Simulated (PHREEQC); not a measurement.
PHREEQC input (ion-association model, wateq4f.dat):

```
SOLUTION_SPECIES
  PO4-3 + 3H+ = H3PO4  # constants of phreeqc.dat
    -log_k 21.721
    -delta_h -10.1 kJ
SOLUTION 1
  temp 25
  units mol/kgw
  pH 7 charge
  F 0.180034
  N(-3) 3.4e-05
  Si 0.00038
  P 0.00017
END
```

Output:

```
Initial solution 1.

-----------------------------Solution composition------------------------------

	Elements           Molality       Moles

	F                 1.800e-01   1.800e-01
	N(-3)             3.400e-05   3.400e-05
	P                 1.700e-04   1.700e-04
	Si                3.800e-04   3.800e-04

----------------------------Description of solution----------------------------

                                       pH  =   1.982      Charge balance
                                       pe  =   4.000
                        Activity of water  =   0.997
                 Ionic strength (mol/kgw)  =   1.189e-02
                       Mass of water (kg)  =   1.000e+00
                 Total alkalinity (eq/kg)  =  -1.802e-01
                       Temperature (°C)  =  25.00
                  Electrical balance (eq)  =  -7.438e-17
 Percent error, 100*(Cat-|An|)/(Cat+|An|)  =  -0.00
                               Iterations  =  19
                                  Total H  = 1.111916e+02
                                  Total O  = 5.550690e+01

----------------------------Distribution of species----------------------------

                                               Log       Log       Log    mole V
   Species          Molality    Activity  Molality  Activity     Gamma  cm³/mol

   H+              1.148e-02   1.042e-02    -1.940    -1.982    -0.042      0.00
   OH-             1.074e-12   9.581e-13   -11.969   -12.019    -0.049     (0)
   H2O             5.551e+01   9.973e-01     1.744    -0.001     0.000     18.07
F             1.800e-01
   HF              1.056e-01   1.059e-01    -0.976    -0.975     0.001     (0)
   H2F2            2.917e-02   2.925e-02    -1.535    -1.534     0.001     (0)
   F-              7.596e-03   6.779e-03    -2.119    -2.169    -0.049     (0)
   HF2-            3.087e-03   2.755e-03    -2.510    -2.560    -0.049     (0)
   SiF6-2          3.800e-04   2.461e-04    -3.420    -3.609    -0.189     (0)
H(0)          1.533e-15
   H2              7.667e-16   7.688e-16   -15.115   -15.114     0.001     (0)
N(-3)         3.400e-05
   NH4+            3.400e-05   3.042e-05    -4.469    -4.517    -0.048     (0)
   NH3             1.663e-12   1.663e-12   -11.779   -11.779     0.000     (0)
O(0)          0.000e+00
   O2              0.000e+00   0.000e+00   -62.155   -62.154     0.001     (0)
P             1.700e-04
   H3PO4           9.840e-05   9.867e-05    -4.007    -4.006     0.001     (0)
   H2PO4-          7.160e-05   6.431e-05    -4.145    -4.192    -0.047     (0)
   HPO4-2          5.917e-10   3.832e-10    -9.228    -9.417    -0.189     (0)
   PO4-3           4.406e-20   1.658e-20   -19.356   -19.781    -0.425     (0)
Si            3.800e-04
   SiF6-2          3.800e-04   2.461e-04    -3.420    -3.609    -0.189     (0)
   H4SiO4          1.402e-13   1.406e-13   -12.853   -12.852     0.001     (0)
   H3SiO4-         2.225e-21   1.989e-21   -20.653   -20.701    -0.049     (0)
   H2SiO4-2        1.995e-32   1.299e-32   -31.700   -31.887    -0.186     (0)

------------------------------Saturation indices-------------------------------

  Phase               SI** log IAP   log K(298 K,   1 atm)

  Chalcedony       -9.30    -12.85   -3.55  SiO2
  Cristobalite     -9.26    -12.85   -3.59  SiO2
  H2(g)           -11.96    -15.11   -3.15  H2
  H2O(g)           -1.51     -0.00    1.51  H2O
  NH3(g)          -13.55    -11.78    1.77  NH3
  O2(g)           -59.26    -62.15   -2.89  O2
  Quartz           -8.87    -12.85   -3.98  SiO2
  Silicagel        -9.83    -12.85   -3.02  SiO2
  SiO2(a)         -10.14    -12.85   -2.71  SiO2

**For a gas, SI = log10(fugacity). Fugacity = pressure * phi / 1 atm.
  For ideal gases, phi = 1.
```

This is a speciation only: nothing precipitates in the calculation. Species that the database lacks are ignored. wateq4f.dat counts part of the HF as a dimer, H2F2, which phreeqc.dat doesn't know; its constant is uncertain. H3PO4, which wateq4f.dat lacks, is added to it with the constant of phreeqc.dat. SiF6-2 is the database's only silicon fluoride. Rows of some solids may be left out of the saturation table. The pe isn't typed and stays at its default of 4, so the indices of metals, sulfur and redox gases mean little.
